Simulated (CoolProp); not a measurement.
The fluid at 298.15 K and 2.16 MPa expands adiabatically to 0.234 MPa with isentropic efficiency 1. The same conditions are run with several fluids, on thermodynamics alone (safety and materials aside).

Values from CoolProp's reference Helmholtz-energy equation of state of each fluid (C2F6 (R116): Lemmon 2006; oxygen: Schmidt 1985; CHF3 (R23): Penoncello 2003; methane: Setzmann 1991; fluorine: de Reuck 1990).

Rank C2F6 (R116), oxygen, CHF3 (R23), methane, fluorine by work (kJ/kg), highest first.

methane (256), oxygen (125), fluorine (107), CHF3 (R23) (55.5), C2F6 (R116) (30.2)

```tsv
fluid	final temperature (K)	final phase	final density (kg/m³)
C2F6 (R116)	234.6	gas	17.6
oxygen	157.1	gas	5.82
CHF3 (R23)	207.0	two-phase, vapour fraction 0.950	10.8
methane	170.9	gas	2.71
fluorine	160.4	gas	6.74
```
